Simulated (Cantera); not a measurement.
An isothermal, constant-pressure homogeneous reactor starts with C2H6 : O2 : N2 = 0.0044 : 0.017 : 1 (molar parts), at 1098 K and 0.859 atm.

Cantera simulation using GRI-Mech 3.0 (53 species, 325 reactions); the numbers are that mechanism's predictions, not measurements.

One state of this run: x C2H6 = <1e-12; x O2 = 0.00156; x C2H = <1e-12; x H2O = 0.0129; x CH4 = <1e-12; x HCO = <1e-12. x: mole fraction; the columns are a selection and need not sum to one.

Question: Which value of t (s) does it belong to?
A) 3.00e-5
B) 0.000102
C) 20.6
D) 0.0135

Answer: C, 20.6
